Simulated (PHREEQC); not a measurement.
**Copper plating or etch bath: speciation**

A solution holds 0.057 mol Cu(NO3)2 and 0.00067 mol FeCl3 per kg of water, at 25 °C. Closed to the air; pH follows from the charge balance.

Model: ion-association model, phreeqc.dat, run in PHREEQC.

### Question
Give the saturation index SI = log(IAP/K) of Goethite (FeOOH), Fe(OH)3(a) (Fe(OH)3), Hematite (Fe2O3), before anything precipitates. Which could form?

### Answer
Goethite +5.78; Fe(OH)3(a) -0.11; Hematite +13.58. Supersaturated: Goethite, Hematite. (pH 3.25.)

A positive SI says that a solid can form, not how fast.
